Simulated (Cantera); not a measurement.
Feed: 1 mol CHF3, at 2750 °C and 0.720 bar.

Method: chemical equilibrium by Gibbs-energy minimisation in Cantera with the NASA 1993 tables (ideal gas, pure condensed phases). The tables' values for C2F4 are old estimates; treat these amounts as uncertain. Gases not in the tables: C2F6 and larger saturated fluorocarbons. Rates play no part.

| species | before | after |
|---|---|---|
| F | 0.260 | 0.523 |
| HF | 0.431 | 0.342 |
| CF | 0.0315 | 0.0635 |
| CF2 | 0.263 | 0.0533 |
| C3 | 0.000553 | 0.0111 |
| CF4 | 0.00633 | 1.30e-5 |
| C2F4 | 1.04e-5 | 2.13e-8 |
| CF3 | 0.00660 | 0.000135 |
| C5 | 1.08e-5 | 0.000217 |
| C | 8.75e-5 | 0.00175 |
| C4 | 1.99e-6 | 3.99e-5 |
| C(graphite), mol | 0.282 | 0.550 |
Gas species are given as mole fractions.

### Question
What was changed between the two runs?
A) temperature from 2750 °C to 1202 °C
B) temperature from 2750 °C to 925 °C
C) temperature from 2750 °C to 3077 °C
D) pressure from 0.720 bar to 0.0360 bar

### Answer
D, pressure from 0.720 bar to 0.0360 bar
